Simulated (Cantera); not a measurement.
Input (Python, Cantera) and output of one run.

```python
import numpy as np
import cantera as ct

gas_names = """
    C CF CF2 CF3 CF4 CH CHF3 CH2 CH2F2 CH3 CH3F CH4 C2 C2F2 C2F4 C2H C2HF C2H2,acetylene C2H2,vinylidene
    C2H3,vinyl C2H4 C2H5 C2H6 C3 C3H3,propargyl C3H4,allene C3H4,propyne C3H4,cyclo- C3H5,allyl
    C3H6,propylene C3H6,cyclo- C3H7,n-propyl C3H7,i-propyl C3H8 C4 C4H2 C4H4,1,3-cyclo- C4H6,butadiene
    C4H6,2-butyne C4H6,cyclo- C4H8,1-butene C4H8,cis2-buten C4H8,tr2-butene C4H8,isobutene C4H8,cyclo-
    C4H9,n-butyl C4H9,i-butyl C4H9,s-butyl C4H9,t-butyl C4H10,isobutane C4H10,n-butane C5 C5H6,1,3cyclo-
    C5H8,cyclo- C5H10,1-pentene C5H10,cyclo- C5H11,pentyl C5H11,t-pentyl C5H12,n-pentane C5H12,i-pentane
    CH3C(CH3)2CH3 C6H2 C6H5,phenyl C6H6 C6H10,cyclo- C6H12,1-hexene C6H12,cyclo- C6H13,n-hexyl
    C7H7,benzyl C7H8 C7H14,1-heptene C7H15,n-heptyl C7H16,n-heptane C8H8,styrene C8H10,ethylbenz
    C8H16,1-octene C8H17,n-octyl C8H18,isooctane C8H18,n-octane C9H19,n-nonyl C10H8,naphthale
    C10H21,n-decyl C12H9,o-bipheny C12H10,bipheny F F2 H HF H2 H2F2 H3F3 H4F4 H5F5 H6F6 H7F7
""".split()
cond_names = """
    C(gr) C6H6(L) C7H8(L) C8H18(L),n-octa
""".split()


def load(file, names, dense=False):
    # The tables refer to 1 bar. Condensed volumes are neglected.
    table = {s.name: s for s in ct.Species.list_from_file(file)}
    out = []
    for n in names:
        d = dict(table[n].input_data)
        d["thermo"] = dict(d["thermo"], **{"reference-pressure": 1e5})
        if dense:
            d["equation-of-state"] = {"model": "constant-volume", "density": "1e6 g/cm^3"}
        out.append(ct.Species.from_dict(d))
    return out


gas = ct.Solution(thermo="ideal-gas", species=load("nasa_gas.yaml", gas_names))
cond = {s.name: ct.Solution(thermo="fixed-stoichiometry", species=[s], name=s.name)
        for s in load("nasa_condensed.yaml", cond_names, dense=True)}
atoms = {
    'C2F6': {'C': 2, 'F': 6},
    'F2': {'F': 2},
    'H2': {'H': 2},
}
top_T = {'C(gr)': 4500}  # K; cautious upper limits of use, not melting points


def equilibrate(T, P, feed):
    n = {}
    for name, mol in feed.items():
        for a, k in atoms[name].items():
            n[a] = n.get(a, 0.0) + k * mol
    gas.TPX = T, P, n
    mass = sum(n.values()) * gas.mean_molecular_weight
    gas.equilibrate("TP")
    valid = [c for c in cond.values() if c.min_temp <= T <= top_T.get(c.name, c.max_temp)]
    mix = ct.Mixture([(gas, mass / gas.mean_molecular_weight)] + [(c, 0.0) for c in valid])
    mix.T, mix.P = T, P
    mix.equilibrate("TP", solver="vcs", rtol=1e-11, max_steps=5000)
    return mix


results = []
feed = {'C2F6': 1, 'F2': 1.6, 'H2': 0.69}  # mol
P = 1600  # Pa
for T in [823, 973, 1123, 1273, 1423, 1573, 1723, 1873, 2023, 2173]:
    mix = equilibrate(T, P, feed)
    results.append((T, P, feed, dict(zip(mix.species_names, mix.species_moles))))

top = {s: max(r[3][s] / sum(r[3][g] for g in gas_names) for r in results) for s in gas_names}
cols = sorted((s for s in top if top[s] > 0.0001), key=lambda s: -top[s])[:8]
seen = [c for c in cond_names if any(r[3].get(c, 0) > 1e-12 for r in results)]
print("log10 of partial pressures in bar; condensed amounts in mol")
print(f"{'T/K':>10s}" + "".join(f"{s[:9]:>10s}" for s in cols + seen))
for T, P, feed, n in results:
    ng = sum(n[g] for g in gas_names)
    print(f"{T:10.4g}" + "".join(f"{np.log10(max(n[s] / ng * P / 1e5, 1e-99)):10.3f}" for s in cols)
          + "".join(f"{n.get(c, 0):10.4g}" for c in seen))
```

It prints:

```
log10 of partial pressures in bar; condensed amounts in mol
       T/K       CF4        HF         F       CF2       CF3        CF     C(gr)
       823    -2.028    -2.179   -15.263   -13.463   -12.560   -23.956     0.045
       973    -2.028    -2.179   -12.175   -10.691   -10.321   -19.177     0.045
      1123    -2.028    -2.179    -9.910    -8.666    -8.684   -15.680     0.045
      1273    -2.028    -2.179    -8.177    -7.123    -7.435   -13.011   0.04499
      1423    -2.028    -2.179    -6.808    -5.910    -6.452   -10.909   0.04486
      1573    -2.028    -2.179    -5.700    -4.932    -5.659    -9.212   0.04377
      1723    -2.032    -2.181    -4.786    -4.130    -5.007    -7.814   0.03758
      1873    -2.045    -2.186    -4.020    -3.464    -4.470    -6.645   0.01184
      2023    -2.076    -2.201    -3.238    -3.178    -4.162    -6.060         0
      2173    -2.182    -2.251    -2.646    -2.846    -3.894    -5.387         0
```

Equilibrium computed with Cantera from the NASA thermochemical tables; the gas is ideal and each condensed phase is pure. The feed counts by its element totals alone. Condensed phases not in the tables: fluorocarbon polymer. Gases not in the tables: C2F6 and larger saturated fluorocarbons.
